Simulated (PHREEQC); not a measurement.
Part of a PHREEQC output (ion-association model, phreeqc.dat) (species under 1e-09 mol/kgw left out):

```
Initial solution 1.

-----------------------------Solution composition------------------------------

	Elements           Molality       Moles

	Cl                4.200e-03   4.200e-03
	Li                1.000e-01   1.000e-01
	Mg                2.900e-03   2.900e-03
	S(6)              5.290e-02   5.290e-02

----------------------------Description of solution----------------------------

                                       pH  =   2.860      Charge balance
                                       pe  =   4.000
    Specific Conductance (µS/cm,  25°C)  = 8432
                        Density (g/cm³)  =   1.00229
                               Volume (L)  =   1.00370
                        Activity of water  =   0.997
                 Ionic strength (mol/kgw)  =   1.426e-01
                       Mass of water (kg)  =   1.000e+00
                 Total alkalinity (eq/kg)  =  -4.200e-03
                       Temperature (°C)  =  25.00
                  Electrical balance (eq)  =   1.551e-11
 Percent error, 100*(Cat-|An|)/(Cat+|An|)  =   0.00
                               Iterations  =   7
                                  Total H  = 1.110166e+02
                                  Total O  = 5.571782e+01

----------------------------Distribution of species----------------------------

                                               Log       Log       Log    mole V
   Species          Molality    Activity  Molality  Activity     Gamma  cm³/mol

   H+              1.704e-03   1.382e-03    -2.769    -2.860    -0.091      0.00
   H2O             5.551e+01   9.974e-01     1.744    -0.001     0.000     18.07
Cl            4.200e-03
   Cl-             4.200e-03   3.111e-03    -2.377    -2.507    -0.130     18.40
Li            1.000e-01
   Li+             9.407e-02   7.295e-02    -1.027    -1.137    -0.110     -1.09
   LiSO4-          5.930e-03   4.510e-03    -2.227    -2.346    -0.119     (0)
Mg            2.900e-03
   MgSO4           1.579e-03   1.632e-03    -2.802    -2.787     0.014      5.84
   Mg+2            1.321e-03   4.914e-04    -2.879    -3.309    -0.429    -21.03
S(6)          5.290e-02
   SO4-2           4.289e-02   1.416e-02    -1.368    -1.849    -0.481     15.82
   LiSO4-          5.930e-03   4.510e-03    -2.227    -2.346    -0.119     (0)
   HSO4-           2.496e-03   1.902e-03    -2.603    -2.721    -0.118     40.59
   MgSO4           1.579e-03   1.632e-03    -2.802    -2.787     0.014      5.84

------------------------------Saturation indices-------------------------------

  Phase               SI** log IAP   log K(298 K,   1 atm)

  H2(g)           -13.77    -16.87   -3.10  H2
  H2O(g)           -1.50     -0.00    1.50  H2O
  O2(g)           -55.75    -58.64   -2.89  O2

**For a gas, SI = log10(fugacity). Fugacity = pressure * phi / 1 atm.
  For ideal gases, phi = 1.
```

Q: What share of the S does its main species hold, and what mean charge does dissolved S carry?

A: SO4-2 holds 81 % of the S; over all its species the charge per S is -1.78.

Precipitation was switched off in this run. Rows of some solids may be left out of the saturation table. The pe isn't typed and stays at its default of 4, so the indices of metals, sulfur and redox gases mean little. The printed conductance leaves out ions that have no diffusion coefficient in the database.
